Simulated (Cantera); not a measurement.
Predominance diagram of Fe at 1277 °C against the partial pressures of O₂ and H₂O (log10, bar). Cantera with NASA thermochemical tables; ideal gases at 1 bar, condensed phases pure. Candidates: Fe(γ), FeO(s), Fe₂O₃(s), Fe₃O₄(s). Only these pure phases compete in this equilibrium. FeO: taken at fixed stoichiometry.

```
log p(H₂O) \ log p(O₂)
        columns: -24, -22.9, -21.7, -20.6, -19.5, -18.3, -17.2, -16, -14.9, -13.8, -12.6, -11.5, -10.4, -9.2, -8.1, -7, -5.8, -4.7, -3.5, -2.4, -1.3, -0.1, 1
      0  A A A A A A A A A A B C C C C D D D D D E E E
     -1  A A A A A A A A A B B C C C C D D D D D E E E
     -2  A A A A A A A B B B B C C C C D D D D D E E E
     -3  A A A A A B B B B B B C C C C D D D D D E E E
     -4  A A A B B B B B B B B C C C C D D D D D E E E
     -5  A A B B B B B B B B B C C C C D D D D D E E E
     -6  B B B B B B B B B B B C C C C D D D D D E E E
     -7  B B B B B B B B B B B C C C C D D D D D E E E
     -8  B B B B B B B B B B B C C C C D D D D D E E E
     -9  B B B B B B B B B B B C C C C D D D D D E E E
    -10  B B B B B B B B B B B C C C C D D D D D E E E
    -11  B B B B B B B B B B B C C C C D D D D D E E E
    -12  B B B B B B B B B B B C C C C D D D D D E E E
    -13  B B B B B B B B B B B C C C C D D D D D E E E
    -14  B B B B B B B B B B B C C C C D D D D D E E E
```

A: out of reach (another gas would pass 10 bar, or a non-metal would condense); B: Fe(γ); C: FeO(s); D: Fe₃O₄(s); E: Fe₂O₃(s).
